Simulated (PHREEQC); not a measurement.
Make-up at 45 °C: 5.5 mmol/kgw CuCl2 and 0.99 mmol/kgw Na2HPO4. Closed to the air; pH follows from the charge balance.

Equilibrium calculation in PHREEQC: ion-association model, wateq4f.dat.

### Question
Give the saturation index SI = log(IAP/K) of Cu(OH)2 (Cu(OH)2), Atacamite (Cu2(OH)3Cl), Tenorite (CuO), before anything precipitates. Which could form?

### Answer
Cu(OH)2 +0.63; Atacamite +3.05; Tenorite +1.65. Supersaturated: Cu(OH)2, Atacamite, Tenorite. (pH 5.57.)

H3PO4, which wateq4f.dat lacks, is added to it with the constant of phreeqc.dat. Constants without temperature data keep their 25 °C values here. The database has no phosphate complexes of Cu.

A positive SI says that a solid can form, not how fast.
